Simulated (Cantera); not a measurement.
**CH₄ + CO₂ + N₂ + H₂ (carbon deposition, reforming and gasification)**

A closed system holds: 1 mol CH₄, 0.028 mol CO₂, 34 mol N₂, 0.00073 mol H₂, at 0.133 bar.

These are equilibrium values from Cantera (NASA tables, ideal gas, pure condensed phases), not measurements of a reactor. Candidate condensed phases: C, C₆H₆, C₇H₈, C₈H₁₈, H₂O; 169 gas species. Ions and electrons are included (thermal ionisation). The numbers say what is thermodynamically allowed, not how fast it happens.

From 2000 K to 2500 K the condensed part is C(graphite). From 3000 K to 5000 K nothing is condensed. The main C-bearing gas is HCN at 2000 K and C at 5000 K.

```csv
T (K),log p N₂,log p H,log p N,log p H₂,log p C,log p HCN,log p CN,n C(graphite)
2000,-0.90,-3.86,-9.50,-2.15,-10.52,-3.36,-6.70,0.843
2500,-0.91,-2.74,-6.99,-2.27,-6.78,-2.74,-4.44,0.369
3000,-0.92,-2.13,-5.32,-2.65,-4.52,-2.71,-3.17,0
3500,-0.93,-1.90,-4.12,-3.35,-3.36,-3.36,-2.72,0
4000,-0.94,-1.87,-3.22,-4.14,-2.87,-4.34,-2.75,0
4500,-0.95,-1.87,-2.52,-4.81,-2.67,-5.33,-2.96,0
5000,-0.97,-1.88,-1.97,-5.38,-2.59,-6.22,-3.21,0
```
log p: log10 of the partial pressure in bar; n: condensed amount in mol.
